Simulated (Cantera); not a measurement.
Cantera with NASA thermochemical tables; ideal gases at 1 bar, condensed phases pure. Values are per mole of reaction as written; species without (g) are pure solids or liquids, kept so even where they would boil at 1 bar.

2 Si2N2O = Si + 2 O(g) + Si3N4, with ΔH° = 1648.6 kJ and ΔS° = 361.9 J/K at 300 K.

**Question.** How far is the shortcut ΔG° ≈ ΔH°(300 K) − T·ΔS°(300 K) from the full temperature-dependent value at 548, 698, 848, 998, 1148, 1298, 1448, 1598, 1748, 1898, 2048 K?

**Answer.** 
```tsv
T (K)	shortcut (kJ)	full (kJ)	difference (kJ)	difference in log10 K	condensed phases
548	1450.2	1449.5	0.7	-0.07	Si2N2O(s), Si(s), Si3N4(s)
698	1395.9	1395.5	0.4	-0.03	Si2N2O(s), Si(s), Si3N4(s)
848	1341.6	1342.1	-0.4	0.03	Si2N2O(s), Si(s), Si3N4(s)
998	1287.4	1289.0	-1.6	0.09	Si2N2O(s), Si(s), Si3N4(s)
1148	1233.1	1236.1	-3.1	0.14	Si2N2O(s), Si(s), Si3N4(s)
1298	1178.8	1183.4	-4.7	0.19	Si2N2O(s), Si(s), Si3N4(s)
1448	1124.5	1130.9	-6.4	0.23	Si2N2O(s), Si(s), Si3N4(s)
1598	1070.2	1078.4	-8.2	0.27	Si2N2O(s), Si(s), Si3N4(s)
1748	1015.9	1024.2	-8.4	0.25	Si2N2O(s), Si(l), Si3N4(s)
1898	961.6	967.5	-5.9	0.16	Si2N2O(s), Si(l), Si3N4(s)
2048	907.3	910.9	-3.6	0.09	Si2N2O(s), Si(l), Si3N4(s)
```
The shortcut ignores heat capacities and the phase changes listed.
